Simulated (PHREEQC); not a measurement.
Synthetic water in mg/L, 25 °C, pH 7.59, pe 11.5: Na 11.6; K 42.3; Ca 31.2; Mg 9.1; Cl 48.6; S(6) as SO4 72; Alkalinity as HCO3 51.7; Pb 0.0992; Sr 0.21; Cu(2) 0.358; Ba 2.1; Br 0.18; F 0.0909.

Cl is adjusted to close the charge balance.
Valence states are taken as typed.

All values are PHREEQC results (ion-association model, wateq4f.dat), not measurements.

Each row changes one thing in this solution. Precipitation was switched off in this run.

```
case                                               ionic strength (mol/kgw)  HCO3- (mol/kgw)  Ca+2 (mol/kgw)  SO4-2 (mol/kgw)  Mg+2 (mol/kgw)  CaSO4 (mol/kgw)  SI of Cu(OH)2 (Cu(OH)2)  SI of Cerrusite (PbCO3)
-------------------------------------------------  ------------------------  ---------------  --------------  ---------------  --------------  ---------------  -----------------------  -----------------------
as made                                                             0.00549         0.000820        0.000721         0.000662        0.000343          5.12e-5                    -0.33                    -0.49
temperature from 25 to 50 °C at the same typed pH                   0.00538         0.000810        0.000710         0.000636        0.000324          5.87e-5                    +0.51                    -0.75
pH from 7.59 to 8.09 at the same alkalinity                         0.00549         0.000804        0.000718         0.000663        0.000342          5.11e-5                    -0.24                    -0.46
all concentrations times 4 at the same typed pH                      0.0205          0.00320         0.00264          0.00230         0.00124         0.000407                    +0.09                    +0.14
Mg from 9.1 to 27.3 mg/L                                            0.00757         0.000815        0.000728         0.000624         0.00104          4.43e-5                    -0.32                    -0.49
pH from 7.59 to 6.59 at the same alkalinity                         0.00550         0.000833        0.000722         0.000662        0.000343          5.12e-5                    -1.19                    -0.73
```

Some of these states are supersaturated (in Barite, Malachite, for instance). At this temperature some constants are extrapolated from 25 °C, and those without enthalpy data are left unchanged. The database's constant for dissolved Cu(OH)2 is higher than later reviews accept.
